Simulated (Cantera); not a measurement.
An isothermal, constant-pressure homogeneous reactor starts with 0.217 % C2H6, 1.28 % O2, 98.5 % N2, equivalence ratio 0.59, at 1425 K and 750 Torr.

Computed with Cantera and GRI-Mech 3.0 (53 species, 325 reactions).

One state of this run: x C2H6 = 0.00214; x O2 = 0.0128; x CH2 = 6.72e-9; x N2O = 7.76e-12; x HCO = 1.46e-10; x OH = 7.42e-7. x: mole fraction; the columns are a selection and need not sum to one.

Q: Which value of t (s) does it belong to?
A. 0.00159
B. 2.00e-5
C. 5.97e-5
D. 0.127

A: C, 5.97e-5
